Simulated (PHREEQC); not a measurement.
PHREEQC input (ion-association model, phreeqc.dat):

```
SOLUTION 1
  temp 20
  units mmol/kgw
  pH 7 charge
  Cl 18
  Na 18
  S(6) 12
  Mg 12
  Br 6.4
  K 6.4
END
```

Output (species under 1e-12 mol/kgw left out):

```
Initial solution 1.

-----------------------------Solution composition------------------------------

	Elements           Molality       Moles

	Br                6.400e-03   6.400e-03
	Cl                1.800e-02   1.800e-02
	K                 6.400e-03   6.400e-03
	Mg                1.200e-02   1.200e-02
	Na                1.800e-02   1.800e-02
	S(6)              1.200e-02   1.200e-02

----------------------------Description of solution----------------------------

                                       pH  =   6.949      Charge balance
                                       pe  =   4.000
    Specific Conductance (µS/cm,  20°C)  = 3979
                        Density (g/cm³)  =   1.00098
                               Volume (L)  =   1.00228
                        Activity of water  =   0.999
                 Ionic strength (mol/kgw)  =   5.894e-02
                       Mass of water (kg)  =   1.000e+00
                 Total alkalinity (eq/kg)  =   5.124e-18
                       Temperature (°C)  =  20.00
                  Electrical balance (eq)  =   6.349e-16
 Percent error, 100*(Cat-|An|)/(Cat+|An|)  =   0.00
                               Iterations  =   5
                                  Total H  = 1.110124e+02
                                  Total O  = 5.555422e+01

----------------------------Distribution of species----------------------------

                                               Log       Log       Log    mole V
   Species          Molality    Activity  Molality  Activity     Gamma  cm³/mol

   H+              1.326e-07   1.125e-07    -6.877    -6.949    -0.072      0.00
   OH-             7.582e-08   6.078e-08    -7.120    -7.216    -0.096     -4.08
   H2O             5.551e+01   9.988e-01     1.744    -0.001     0.000     18.05
Br            6.400e-03
   Br-             6.400e-03   5.094e-03    -2.194    -2.293    -0.099     24.49
Cl            1.800e-02
   Cl-             1.800e-02   1.449e-02    -1.745    -1.839    -0.094     18.10
K             6.400e-03
   K+              6.254e-03   5.023e-03    -2.204    -2.299    -0.095      9.01
   KSO4-           1.465e-04   1.202e-04    -3.834    -3.920    -0.086     34.15
Mg            1.200e-02
   Mg+2            8.868e-03   4.149e-03    -2.052    -2.382    -0.330    -21.11
   MgSO4           3.132e-03   3.175e-03    -2.504    -2.498     0.006      5.63
   MgOH+           1.018e-07   8.450e-08    -6.992    -7.073    -0.081     (0)
Na            1.800e-02
   Na+             1.768e-02   1.444e-02    -1.752    -1.840    -0.088     -1.46
   NaSO4-          3.179e-04   2.608e-04    -3.498    -3.584    -0.086     15.72
S(6)          1.200e-02
   SO4-2           8.403e-03   3.721e-03    -2.076    -2.429    -0.354     14.56
   MgSO4           3.132e-03   3.175e-03    -2.504    -2.498     0.006      5.63
   NaSO4-          3.179e-04   2.608e-04    -3.498    -3.584    -0.086     15.72
   KSO4-           1.465e-04   1.202e-04    -3.834    -3.920    -0.086     34.15
   HSO4-           4.499e-08   3.658e-08    -7.347    -7.437    -0.090     40.09

------------------------------Saturation indices-------------------------------

  Phase               SI** log IAP   log K(293 K,   1 atm)

  H2(g)           -21.94    -25.03   -3.09  H2
  H2O(g)           -1.63     -0.00    1.63  H2O
  Halite           -5.25     -3.68    1.57  NaCl
  O2(g)           -41.12    -43.97   -2.85  O2
  Sylvite          -5.01     -4.14    0.87  KCl

**For a gas, SI = log10(fugacity). Fugacity = pressure * phi / 1 atm.
  For ideal gases, phi = 1.
```

No solid was allowed to form. Rows of some solids may be left out of the saturation table. The pe isn't typed and stays at its default of 4, so the indices of metals, sulfur and redox gases mean little.
